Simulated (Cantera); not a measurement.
An isothermal, constant-pressure homogeneous reactor starts with C2H6 : O2 : N2 = 0.0094 : 0.029 : 1 (molar parts), at 1575 K and 2.00 bar.

Detailed kinetics in Cantera: GRI-Mech 3.0 (53 species, 325 reactions). The temperature is held fixed by assumption; the heat of reaction is taken as removed at once.

One state of this run: x C2H6 = <1e-12; x O2 = 1.11e-9; x N2O = 1.92e-9; x CH2CO = <1e-12; x O = 2.84e-10. x: mole fraction; the columns are a selection and need not sum to one.

Q: Which value of t (s) does it belong to?
(A) 0.0585
(B) 0.0242
(C) 0.827
(D) 0.0100

A: C, 0.827
